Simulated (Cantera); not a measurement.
Charge: 1 mol SiHCl3, 0.16 mol C2H4, a varied amount of H2, equilibrated at 0.190 bar.

Equilibrium computed with Cantera from the NASA thermochemical tables; the gas is ideal and each condensed phase is pure. Candidate condensed phases: C, C6H6, C7H8, C8H18, Si, SiC; 109 gas species. Mutual solubility and eutectic melting of coexisting phases are not modelled. The tables' values for SiCl3 are old estimates. The numbers say what is thermodynamically allowed, not how fast it happens.

Problem. What condenses at these points (T in K, n(H2) in mol): (2173, 640); (1773, 250); (2173, 370); (2473, 210); (1773, 370); (1973, 370)?

Solution. 
```
T (K)  n(H2) in mol  condensed phases  Si condensed (%)
-----  ------------  ----------------  ----------------
2173            640               SiC              18.8
1773            250          Si + SiC              88.7
2173            370               SiC              26.7
2473            210          gas only               0.0
1773            370          Si + SiC              91.2
1973            370          Si + SiC              81.8
```
